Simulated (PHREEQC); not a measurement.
Model water analysis in mg/kgw, 20 °C, pH 8.79:

```
constituent         mg/kgw
------------------  ------
Na                    1550
K                      533
Ca                    22.1
Mg                     255
Cl                    3350
S(6) as SO4            459
Alkalinity as HCO3    14.6
Sr                    27.1
Ba                    2.75
```

Valence states are taken as typed.

Model: Pitzer model, pitzer.dat, run in PHREEQC.

Precipitation was switched off in this run.

**Question.** Predict the specific conductance.

**Answer.** specific conductance 9680 µS/cm.

**Question.** In which forms is C present?

**Answer.** HCO3- 88 %, CO3-2 6.4 %, MgCO3 5.4 % of the C.

Examples of supersaturated solids here: Barite. Others may be too. Species that the database lacks are ignored.
